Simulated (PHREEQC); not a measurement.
PHREEQC input (Pitzer model, pitzer.dat):

```
SOLUTION 1
  temp 75
  units mol/kgw
  pH 7 charge
  B 0.0159
  Na 0.004
  Cl 0.004693
  K 9.3e-05
END
```

Output (species under 1e-08 mol/kgw left out):

```
Initial solution 1.

-----------------------------Solution composition------------------------------

	Elements           Molality       Moles

	B                 1.590e-02   1.590e-02
	Cl                4.693e-03   4.693e-03
	K                 9.300e-05   9.300e-05
	Na                4.000e-03   4.000e-03

----------------------------Description of solution----------------------------

                                       pH  =   3.255      Charge balance
                                       pe  =   4.000
    Specific Conductance (µS/cm,  75°C)  = 1726
                        Density (g/cm³)  =   0.97534
                               Volume (L)  =   1.02656
                        Activity of water  =   1.000
                 Ionic strength (mol/kgw)  =   4.693e-03
                       Mass of water (kg)  =   1.000e+00
                 Total alkalinity (eq/kg)  =  -6.000e-04
                       Temperature (°C)  =  75.00
                  Electrical balance (eq)  =   6.646e-17
 Percent error, 100*(Cat-|An|)/(Cat+|An|)  =   0.00
                               Iterations  =   9
                         Gamma iterations  =   3
                      Osmotic coefficient  =   0.99051
                         Density of water  =   0.97484
                                  Total H  = 1.110607e+02
                                  Total O  = 5.555392e+01

----------------------------Distribution of species----------------------------

                                                    MacInnes  MacInnes
                                MacInnes       Log       Log       Log    mole V
   Species          Molality    Activity  Molality  Activity     Gamma  cm³/mol

   H+              6.000e-04   5.558e-04    -3.222    -3.255    -0.033      0.00
   H2O             5.551e+01   9.995e-01     1.744    -0.000     0.000     18.48
B             1.590e-02
   B(OH)3          1.590e-02   1.590e-02    -1.799    -1.799     0.000     41.59
   B(OH)4-         1.802e-08   1.649e-08    -7.744    -7.783    -0.038     (0)
Cl            4.693e-03
   Cl-             4.693e-03   4.326e-03    -2.329    -2.364    -0.035     17.63
K             9.300e-05
   K+              9.300e-05   8.563e-05    -4.032    -4.067    -0.036      9.93
Na            4.000e-03
   Na+             4.000e-03   3.691e-03    -2.398    -2.433    -0.035      0.06

------------------------------Saturation indices-------------------------------

  Phase               SI** log IAP   log K(348 K,   1 atm)

  Borax           -18.01     -5.55   12.46  Na2(B4O5(OH)4):8H2O
  Boric_acid,s     -1.77     -1.80   -0.03  B(OH)3
  H2O(g)           -0.42     -0.00    0.42  H2O
  Halite           -6.41     -4.80    1.61  NaCl
  K2B4O7:4H2O     -22.72     -8.82   13.91  K2B4O7:4H2O
  KB5O8:4H2O      -14.48     -9.80    4.67  KB5O8:4H2O
  NaB5O8:5H2O     -14.07     -8.17    5.89  NaB5O8:5H2O
  NaBO2:4H2O      -10.54     -0.98    9.57  NaBO2:4H2O
  Sylvite          -7.68     -6.43    1.25  KCl

**For a gas, SI = log10(fugacity). Fugacity = pressure * phi / 1 atm.
  For ideal gases, phi = 1.
```

No solid was allowed to form. Complexes and solids missing from the database can't appear. Constants without temperature data keep their 25 °C values here. Rows of some solids may be left out of the saturation table. The pe isn't typed and stays at its default of 4, so the indices of metals, sulfur and redox gases mean little. Solids whose constants lack an enthalpy keep their 25 °C log K in the table.
